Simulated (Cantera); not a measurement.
A perfectly stirred reactor is fed with C2H6 : O2 : N2 = 0.0096 : 0.049 : 1 (molar parts), at 2.00 bar; it is held at 1200 K, and followed from long to short residence time.

Computed with Cantera and GRI-Mech 3.0 (53 species, 325 reactions). The temperature is held fixed by assumption; the heat of reaction is taken as removed at once.

Task: Predict: x(C2H6) at τ = 8.40 s; x(O2) at τ = 8.40 s; x(NO2) at τ = 8.40 s; x(OH) at τ = 8.40 s; x(NO) at τ = 8.40 s; x(C2H6) at τ = 36.0 ms; x(O2) at τ = 36.0 ms; x(NO2) at τ = 36.0 ms; x(OH) at τ = 36.0 ms; x(NO) at τ = 36.0 ms.

Result: x(C2H6) at τ = 8.40 s: 7.05e-7
x(O2) at τ = 8.40 s: 0.0145
x(NO2) at τ = 8.40 s: 3.48e-8
x(OH) at τ = 8.40 s: 8.67e-6
x(NO) at τ = 8.40 s: 3.20e-7
x(C2H6) at τ = 36.0 ms: 3.35e-5
x(O2) at τ = 36.0 ms: 0.0161
x(NO2) at τ = 36.0 ms: 1.76e-9
x(OH) at τ = 36.0 ms: 3.13e-5
x(NO) at τ = 36.0 ms: 5.97e-8
